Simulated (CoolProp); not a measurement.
A single-stage vapour-compression cycle with the fluid: evaporating at 315.15 K (dew point), condensing at 363.15 K (bubble point), superheat 0 K, subcooling 2 K, compressor efficiency 0.9, no pressure losses. The same conditions are run with several fluids, on thermodynamics alone (safety and materials aside).

Computed with CoolProp (reference Helmholtz-energy equation of state of each fluid (1-butene: Lemmon 2005; R123: Younglove 1994; vinyl chloride: Thol 2022; R245ca: Zhou 2016; n-perfluoropentane: Gao 2022; dimethyl ether: Wu 2011)).

```
fluid               cooling COP  pressure ratio  discharge temperature (K)  refrigerating effect (kJ/kg)  volumetric capacity (kJ/m³)
------------------  -----------  --------------  -------------------------  ----------------------------  ---------------------------
1-butene                   4.43            3.04                      363.1                           222                         2610
R123                       4.76            3.78                      363.1                           115                         1170
vinyl chloride             4.80            2.99                      382.4                           230                         3900
R245ca                     4.58            3.96                      363.1                           127                         1290
n-perfluoropentane         3.22            3.87                      363.1                          34.6                          650
dimethyl ether             4.35            2.90                      373.7                           247                         4840
```

The compression ends wet for: 1-butene; R123; R245ca; n-perfluoropentane.
